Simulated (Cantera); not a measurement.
Feed: 1 mol Si₃N₄, a varied amount of CO₂, 1.4 mol H₂, equilibrated at 94.0 Pa.

Equilibrium computed with Cantera from the NASA thermochemical tables; the gas is ideal and each condensed phase is pure. Candidate condensed phases: C, C₆H₆, C₇H₈, C₈H₁₈, H₂O, Si, SiC, SiO₂, Si₂N₂O, Si₃N₄; 151 gas species. Mutual solubility and eutectic melting of coexisting phases are not modelled. The numbers say what is thermodynamically allowed, not how fast it happens.

Stable condensed phases, one row left out:

```
T in K \ n(CO₂) in mol
         0.056 0.069 0.085  0.11  0.13  0.16   0.2  0.25  0.31  0.38  0.47  0.58
   1625      A     A     A     A     A     A     A     A     A     B     B     B
   1575      A     A     A     A     A     A     A     A     C     C     C     C
   1525      A     A     A     C     C     C     C     C     C     C     C     C
   1425      C     C     C     C     C     C     C     C     C     C     C     C
   1375      C     C     C     C     C     C     C     C     C     C     C     C
   1325      C     C     C     C     C     C     C     C     C     C     C     C
   1275      C     C     C     C     C     C     C     C     C     C     C     C
   1225      C     C     C     C     C     C     C     C     C     C     C     C
   1175      C     C     C     C     C     C     C     C     C     D     D     D
   1125      C     C     C     D     D     D     E     E     E     E     E     E
   1075      E     E     E     E     E     E     E     E     E     E     E     E
```

A: Si + SiC + Si₂N₂O + Si₃N₄; B: Si + SiC + Si₂N₂O; C: SiC + Si₂N₂O + Si₃N₄; D: C + SiC + Si₂N₂O + Si₃N₄; E: C + Si₂N₂O + Si₃N₄.

Task: Give the row for 1475 K.

Result: 0.056: SiC + Si₂N₂O + Si₃N₄; 0.069: SiC + Si₂N₂O + Si₃N₄; 0.085: SiC + Si₂N₂O + Si₃N₄; 0.11: SiC + Si₂N₂O + Si₃N₄; 0.13: SiC + Si₂N₂O + Si₃N₄; 0.16: SiC + Si₂N₂O + Si₃N₄; 0.2: SiC + Si₂N₂O + Si₃N₄; 0.25: SiC + Si₂N₂O + Si₃N₄; 0.31: SiC + Si₂N₂O + Si₃N₄; 0.38: SiC + Si₂N₂O + Si₃N₄; 0.47: SiC + Si₂N₂O + Si₃N₄; 0.58: SiC + Si₂N₂O + Si₃N₄.
